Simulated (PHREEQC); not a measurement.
PHREEQC input (Pitzer model, pitzer.dat):

```
SOLUTION 1
  temp 20
  units mol/kgw
  pH 7 charge
  Cl 0.37
  Na 0.37
  S(6) 0.14
  K 0.28
END
```

Output (species under 1e-08 mol/kgw left out):

```
Initial solution 1.

-----------------------------Solution composition------------------------------

	Elements           Molality       Moles

	Cl                3.700e-01   3.700e-01
	K                 2.800e-01   2.800e-01
	Na                3.700e-01   3.700e-01
	S(6)              1.400e-01   1.400e-01

----------------------------Description of solution----------------------------

                                       pH  =   7.260      Charge balance
                                       pe  =   4.000
    Specific Conductance (µS/cm,  20°C)  = 48436
                        Density (g/cm³)  =   1.03191
                               Volume (L)  =   1.01367
                        Activity of water  =   0.983
                 Ionic strength (mol/kgw)  =   7.900e-01
                       Mass of water (kg)  =   1.000e+00
                 Total alkalinity (eq/kg)  =   1.152e-16
                       Temperature (°C)  =  20.00
                  Electrical balance (eq)  =  -1.639e-12
 Percent error, 100*(Cat-|An|)/(Cat+|An|)  =  -0.00
                               Iterations  =   9
                         Gamma iterations  =   4
                      Osmotic coefficient  =   0.83331
                         Density of water  =   0.99820
                                  Total H  = 1.110124e+02
                                  Total O  = 5.606622e+01

----------------------------Distribution of species----------------------------

                                                    MacInnes  MacInnes
                                MacInnes       Log       Log       Log    mole V
   Species          Molality    Activity  Molality  Activity     Gamma  cm³/mol

   OH-             1.940e-07   1.223e-07    -6.712    -6.913    -0.200     -2.70
   H+              8.505e-08   5.501e-08    -7.070    -7.260    -0.189      0.00
   H2O             5.551e+01   9.827e-01     1.744    -0.008     0.000     18.05
Cl            3.700e-01
   Cl-             3.700e-01   2.284e-01    -0.432    -0.641    -0.210     18.66
K             2.800e-01
   K+              2.800e-01   1.634e-01    -0.553    -0.787    -0.234      9.57
Na            3.700e-01
   Na+             3.700e-01   2.284e-01    -0.432    -0.641    -0.210     -0.67
S(6)          1.400e-01
   SO4-2           1.400e-01   1.420e-02    -0.854    -1.848    -0.994     18.12
   HSO4-           1.090e-07   6.482e-08    -6.963    -7.188    -0.226     40.62

------------------------------Saturation indices-------------------------------

  Phase               SI** log IAP   log K(293 K,   1 atm)

  Arcanite         -1.47     -3.42   -1.95  K2SO4
  Glaserite        -2.82     -6.70   -3.88  NaK3(SO4)2
  H2O(g)           -1.64     -0.01    1.63  H2O
  Halite           -2.85     -1.28    1.57  NaCl
  Mirabilite       -1.74     -3.21   -1.46  Na2SO4:10H2O
  Misenite        -51.98    -62.79  -10.81  K8H6(SO4)7
  Sylvite          -2.27     -1.43    0.84  KCl
  Thenardite       -2.85     -3.13   -0.28  Na2SO4

**For a gas, SI = log10(fugacity). Fugacity = pressure * phi / 1 atm.
  For ideal gases, phi = 1.
```

No solid was allowed to form. Rows of some solids may be left out of the saturation table. The pe isn't typed and stays at its default of 4, so the indices of metals, sulfur and redox gases mean little.
